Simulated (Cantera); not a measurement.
Source: NASA polynomial tables (part measured, part estimated), evaluated in Cantera. Values are per mole of reaction as written; species without (g) are pure solids or liquids, kept so even where they would boil at 1 bar. The tables hold silica as quartz up to 1696 K and as liquid above; real silica melts near 1996 K as cristobalite.

2 O(g) + SiCl₂(g) ⇌ SiO₂ + Cl₂(g), with ΔH° = -1240.6 kJ and ΔS° = -339.0 J/K at 300 K.

Problem. How far is the shortcut ΔG° ≈ ΔH°(300 K) − T·ΔS°(300 K) from the full temperature-dependent value at 2173, 2198, 2223, 2248, 2273, 2298, 2323 K?

Solution. 
```csv
T (K),shortcut (kJ),full (kJ),difference (kJ),difference in log10 K,condensed phases
2173,-503.9,-510.0,6.1,-0.15,SiO₂(l)
2198,-495.4,-501.9,6.5,-0.15,SiO₂(l)
2223,-487.0,-493.9,6.9,-0.16,SiO₂(l)
2248,-478.5,-485.8,7.3,-0.17,SiO₂(l)
2273,-470.0,-477.8,7.7,-0.18,SiO₂(l)
2298,-461.5,-469.7,8.2,-0.19,SiO₂(l)
2323,-453.1,-461.7,8.6,-0.19,SiO₂(l)
```
The shortcut ignores heat capacities and the phase changes listed.
